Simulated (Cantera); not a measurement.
A Cantera script and what it prints.

```python
import numpy as np
import cantera as ct

gas_names = """
    Ca H2 NH3
""".split()
cond_names = """
    NH4CL(a) NH4CL(b) CaCL2(s) CaCL2(L)
""".split()


# ... load() reads the species with a 1 bar reference pressure and builds the phases ...
species = {s.name: s for s in load("nasa_gas.yaml", gas_names) + load("nasa_condensed.yaml", cond_names)}
# Each term lists the table entries of one substance; the one whose range holds T is used.
reactions = {
    'Ca(g) + 2 NH4Cl = CaCl2 + H2(g) + 2 NH3(g)':
        [(-1, ['Ca']), (-2, ['NH4CL(a)', 'NH4CL(b)']), (1, ['CaCL2(s)', 'CaCL2(L)']), (1, ['H2']), (2, ['NH3'])],
}


def pick(names, T):
    return next(species[n] for n in names if species[n].thermo.min_temp <= T <= species[n].thermo.max_temp)


results = []
for label, terms in reactions.items():
    print(label)
    print("     T/K   dH/kJ  dS/(J/K)   dG/kJ   log10 K")
    for T in [300, 398, 473, 548, 623, 698]:
        used = [(nu, pick(names, T)) for nu, names in terms]
        dH = sum(nu * s.thermo.h(T) for nu, s in used) / 1e6
        dS = sum(nu * s.thermo.s(T) for nu, s in used) / 1e3
        dG = dH - T * dS / 1e3
        logK = -dG * 1e6 / (ct.gas_constant * T * np.log(10))
        results.append((label, T, dH, dS, dG, logK, [s.name for _, s in used]))
        print(f"{T:8g} {dH:8.1f} {dS:8.1f} {dG:8.1f} {logK:8.2f}")
```

Result:

```
Ca(g) + 2 NH4Cl = CaCl2 + H2(g) + 2 NH3(g)
     T/K   dH/kJ  dS/(J/K)   dG/kJ   log10 K
     300   -436.4    275.9   -519.2    90.40
     398   -439.6    266.8   -545.8    71.63
     473   -450.7    242.1   -565.2    62.42
     548   -451.7    240.2   -583.3    55.60
     623   -453.5    237.2   -601.2    50.41
     698   -456.1    233.2   -618.9    46.31
```

Cantera with NASA thermochemical tables; ideal gases at 1 bar, condensed phases pure. Condensed species are held in their standard states even where they would react or evaporate.
